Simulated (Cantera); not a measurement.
Cantera with NASA thermochemical tables; ideal gases at 1 bar, condensed phases pure. Values are per mole of reaction as written; species without (g) are pure solids or liquids, kept so even where they would boil at 1 bar.

Task: Between 300 and 550 K, where is each reaction favourable under standard conditions?
- 3 TiO(g) + 3 Cl(g) ⇌ TiCl3 + Ti2O3
- 3 TiCl4(g) + 2 O3(g) ⇌ 6 Cl2(g) + 3 TiO2
- 3 TiO2 + TiO(g) ⇌ Ti4O7

Result: 
- 3 TiO(g) + 3 Cl(g) ⇌ TiCl3 + Ti2O3: ΔG° is -2476 kJ at 300 K and -2235 kJ at 550 K; it stays negative (K > 1). ΔH° is -2756 kJ and ΔS° -947 J/K at 550 K.
- 3 TiCl4(g) + 2 O3(g) ⇌ 6 Cl2(g) + 3 TiO2: ΔG° is -812 kJ at 300 K and -800 kJ at 550 K; it stays negative (K > 1). ΔH° is -826 kJ and ΔS° -47 J/K at 550 K.
- 3 TiO2 + TiO(g) ⇌ Ti4O7: ΔG° is -569 kJ at 300 K and -524 kJ at 550 K; it stays negative (K > 1). ΔH° is -620 kJ and ΔS° -175 J/K at 550 K.
